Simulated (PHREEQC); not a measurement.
NaOH is added in steps, without added water, to 1 kg of water holding 14 mmol/kgw CaSO4, 19 mmol/kgw Na2HPO4 and 0.00047 mmol/kgw H4SiO4, at 25 °C. O2 is buffered at 0.21 atm. The system is closed to CO2. Only these solids could form: Gypsum, Hydroxyapatite, SiO2(a).

Base run: PHREEQC, ion-association model, phreeqc.dat. Each further column changes one thing. The table gives H3SiO4- (mol/kgw).

```tsv
NaOH added (mol)	base	temperature from 25 to 35 °C	H4SiO4 from 4.7e-07 to 5.17e-07 mol/kgw	no solid may form
0	7.97e-11	8.93e-11	8.76e-11	6.67e-9
0.002	1.72e-10	2.10e-10	1.89e-10	1.50e-8
0.004	3.81e-10	4.87e-10	4.19e-10	2.94e-8
0.007	1.13e-9	1.47e-9	1.25e-9	6.80e-8
0.009	2.77e-9	3.60e-9	3.05e-9	1.14e-7
0.011	3.31e-8	4.12e-8	3.64e-8	1.94e-7
0.013	4.32e-7	4.26e-7	4.75e-7	3.27e-7
0.016	4.47e-7	4.43e-7	4.91e-7	4.43e-7
0.018	4.45e-7	4.42e-7	4.90e-7	4.47e-7
0.02	4.42e-7	4.40e-7	4.86e-7	4.44e-7
```

 In at least one series the solution becomes supersaturated in solids that the run did not let form, among them Hydroxyapatite.
